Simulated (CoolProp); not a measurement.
A single-stage vapour-compression cycle with the fluid: evaporating at 239.15 K (dew point), condensing at 304.15 K (bubble point), superheat 10 K, subcooling 2 K, compressor efficiency 0.9, no pressure losses. The same conditions are run with several fluids, on thermodynamics alone (safety and materials aside).

Computed with CoolProp (reference Helmholtz-energy equation of state of each fluid (R507A: Lemmon 2003; R1234ze(E): Thol 2016; R407C: Lemmon 2003; cis-2-butene: Lemmon 2005; R124: de Vries 1995; R1234yf: Lemmon 2022)). Blends and air are pseudo-pure fits.

Q: Rank R507A, R1234ze(E), R407C, cis-2-butene, R124, R1234yf by cooling COP, highest first.

A: cis-2-butene (2.66), R124 (2.49), R1234ze(E) (2.44), R1234yf (2.33), R507A (2.23), R407C (2.15)

```
fluid         pressure ratio  discharge temperature (K)  refrigerating effect (kJ/kg)  volumetric capacity (kJ/m³)
------------  --------------  -------------------------  ----------------------------  ---------------------------
R507A                   8.31                      326.3                           110                         1000
R1234ze(E)              11.9                      320.8                           129                          364
R407C                   12.1                      352.7                           156                          777
cis-2-butene            14.1                      340.1                           327                          164
R124                    12.6                      322.0                           114                          279
R1234yf                 9.74                      316.4                           109                          515
```
